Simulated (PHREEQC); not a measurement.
PHREEQC input (ion-association model, wateq4f.dat):

```
SOLUTION 1
  temp 20
  units mol/kgw
  pH 7 charge
  F 0.0611
  Si 0.00085
  B 0.0047
END
```

Output (species under 1e-08 mol/kgw left out):

```
Initial solution 1.

-----------------------------Solution composition------------------------------

	Elements           Molality       Moles

	B                 4.700e-03   4.700e-03
	F                 6.110e-02   6.110e-02
	Si                8.500e-04   8.500e-04

----------------------------Description of solution----------------------------

                                       pH  =   2.066      Charge balance
                                       pe  =   4.000
                        Activity of water  =   0.999
                 Ionic strength (mol/kgw)  =   1.026e-02
                       Mass of water (kg)  =   1.000e+00
                 Total alkalinity (eq/kg)  =  -6.110e-02
                       Temperature (°C)  =  20.00
                  Electrical balance (eq)  =  -2.385e-17
 Percent error, 100*(Cat-|An|)/(Cat+|An|)  =  -0.00
                               Iterations  =  13
                                  Total H  = 1.110562e+02
                                  Total O  = 5.550628e+01

----------------------------Distribution of species----------------------------

                                               Log       Log       Log    mole V
   Species          Molality    Activity  Molality  Activity     Gamma  cm³/mol

   H+              9.409e-03   8.592e-03    -2.026    -2.066    -0.039      0.00
   H2O             5.551e+01   9.992e-01     1.744    -0.000     0.000     18.05
B             4.700e-03
   BF4-            4.643e-03   4.164e-03    -2.333    -2.380    -0.047     (0)
   BF3OH-          5.378e-05   4.823e-05    -4.269    -4.317    -0.047     (0)
   BF2(OH)2-       2.123e-06   1.904e-06    -5.673    -5.720    -0.047     (0)
   H3BO3           9.052e-07   9.073e-07    -6.043    -6.042     0.001     (0)
F             6.110e-02
   HF              2.879e-02   2.886e-02    -1.541    -1.540     0.001     (0)
   BF4-            4.643e-03   4.164e-03    -2.333    -2.380    -0.047     (0)
   F-              2.721e-03   2.448e-03    -2.565    -2.611    -0.046     (0)
   H2F2            2.587e-03   2.593e-03    -2.587    -2.586     0.001     (0)
   SiF6-2          8.500e-04   5.671e-04    -3.071    -3.246    -0.176     (0)
   HF2-            2.889e-04   2.599e-04    -3.539    -3.585    -0.046     (0)
   BF3OH-          5.378e-05   4.823e-05    -4.269    -4.317    -0.047     (0)
   BF2(OH)2-       2.123e-06   1.904e-06    -5.673    -5.720    -0.047     (0)
Si            8.500e-04
   SiF6-2          8.500e-04   5.671e-04    -3.071    -3.246    -0.176     (0)

------------------------------Saturation indices-------------------------------

  Phase               SI** log IAP   log K(293 K,   1 atm)

  Chalcedony       -6.09     -9.70   -3.61  SiO2
  Cristobalite     -6.04     -9.70   -3.66  SiO2
  H2(g)           -12.13    -15.26   -3.13  H2
  H2O(g)           -1.64     -0.00    1.64  H2O
  O2(g)           -60.65    -63.50   -2.85  O2
  Quartz           -5.64     -9.70   -4.06  SiO2
  Silicagel        -6.63     -9.70   -3.07  SiO2
  SiO2(a)          -6.95     -9.70   -2.75  SiO2

**For a gas, SI = log10(fugacity). Fugacity = pressure * phi / 1 atm.
  For ideal gases, phi = 1.
```

No solid was allowed to form. Complexes and solids missing from the database can't appear. wateq4f.dat counts part of the HF as a dimer, H2F2, which phreeqc.dat doesn't know; its constant is uncertain. SiF6-2 is the database's only silicon fluoride. Real BF4- forms and hydrolyses slowly; the run takes it at equilibrium. Rows of some solids may be left out of the saturation table. The pe isn't typed and stays at its default of 4, so the indices of metals, sulfur and redox gases mean little.
